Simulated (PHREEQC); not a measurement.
NH3 is added in steps, without added water, to 1 kg of water holding 0.00017 mol PbCl2, 0.0054 mol HBF4 and 9.9e-05 mol Na2SO4, at 25 °C. O2 is buffered at 0.21 atm. CO2 from the air is kept out. Precipitation was switched off in this run.

Base run: PHREEQC, ion-association model, wateq4f.dat. Each further column changes one thing. The table gives Pb+2 (mol/kgw).

| NH3 added (mol) | base | metal-ligand complexes left out | all activity coefficients set to 1 | Davies equation for every ion | Debye-Hückel limiting law |
|---|---|---|---|---|---|
| 0 | 0.000163 | 0.000170 | 0.000160 | 0.000163 | 0.000164 |
| 0.00875 | 0.000155 | 0.000170 | 0.000147 | 0.000155 | 0.000156 |
| 0.0175 | 0.000138 | 0.000170 | 0.000119 | 0.000138 | 0.000141 |
| 0.02625 | 1.78e-5 | 1.82e-5 | 1.16e-5 | 1.78e-5 | 1.95e-5 |
| 0.035 | 4.61e-6 | 4.63e-6 | 2.95e-6 | 4.60e-6 | 5.07e-6 |
| 0.04375 | 2.35e-6 | 2.36e-6 | 1.50e-6 | 2.35e-6 | 2.59e-6 |
| 0.0525 | 1.49e-6 | 1.50e-6 | 9.49e-7 | 1.49e-6 | 1.65e-6 |
| 0.06125 | 1.06e-6 | 1.06e-6 | 6.71e-7 | 1.06e-6 | 1.17e-6 |
| 0.07 | 8.02e-7 | 8.02e-7 | 5.06e-7 | 8.01e-7 | 8.88e-7 |

In at least one series the solution becomes supersaturated in solids that the run did not let form, among them Larnakite. Real BF4- forms and hydrolyses slowly; the run takes it at equilibrium.
